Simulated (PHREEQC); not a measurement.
Predominance of Ca at 40 °C: total Ca 9e-08 mol/kgw, in an inert sodium salt; pH is set by adding NaOH or an inert acid, and the ionic strength runs from 0.0010 to 0.46 mol/kgw over the map. No CO2 enters from the air. The second axis is log10 of total P in mol/kgw; Ca is present as Ca, under 0.21 atm of O2. Solids allowed: Portlandite, Hydroxyapatite. Others were left out.  Each point names the form that holds most of the Ca.

Computed with PHREEQC (ion-association model, wateq4f.dat).

```
log total P | pH from 2 to 12 in steps of 0.83
  -1.2 | a  a  a  a  a  a  c  c  b  b  b  b  b
  -1.7 | a  a  a  a  a  a  c  c  b  b  b  b  b
  -2.2 | a  a  a  a  a  a  a  c  b  b  b  b  b
  -2.7 | a  a  a  a  a  a  a  a  a  b  b  b  b
  -3.2 | a  a  a  a  a  a  a  a  a  b  b  b  b
  -3.7 | a  a  a  a  a  a  a  a  a  a  b  b  b
  -4.2 | a  a  a  a  a  a  a  a  a  a  b  b  b
  -4.7 | a  a  a  a  a  a  a  a  a  a  a  b  b
  -5.2 | a  a  a  a  a  a  a  a  a  a  a  b  b
  -5.7 | a  a  a  a  a  a  a  a  a  a  a  a  a
  -6.2 | a  a  a  a  a  a  a  a  a  a  a  a  a
  -6.7 | a  a  a  a  a  a  a  a  a  a  a  a  a
  -7.2 | a  a  a  a  a  a  a  a  a  a  a  a  a
```

Key: a = Ca+2, b = CaPO4-, c = CaHPO4 (aq).

Phases and species missing from the database can't appear, and slow reactions may keep a real system off this map. H3PO4, which wateq4f.dat lacks, is added to it with the constant of phreeqc.dat. Away from 25 °C the constants follow the database's enthalpies or fits; those with neither stay at their 25 °C values.
